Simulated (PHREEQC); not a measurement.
Make-up at 25 °C: 0.0053 mol/kgw HF, 0.0048 mol/kgw H2SiF6, 0.041 mol/kgw H3PO4 and 0.00018 mol/kgw HNO3. It is in equilibrium with CO2 at log p = -2 (atm). Otherwise closed; pH follows from the charge balance.

Model: ion-association model, phreeqc.dat, run in PHREEQC.

Q: The ionic strength comes out as 0.0264 mol/kgw. What activity coefficients do HF2-, SiF6-2, H+, F-, H2PO4- get?

A: HF2- 0.86, SiF6-2 0.55, H+ 0.88, F- 0.85, H2PO4- 0.86.

Precipitation was switched off in this run. The solution is supersaturated, for example in Quartz (slow to form), so a real one may precipitate; this is no full list. Species that the database lacks are ignored. SiF6-2 is the database's only silicon fluoride.
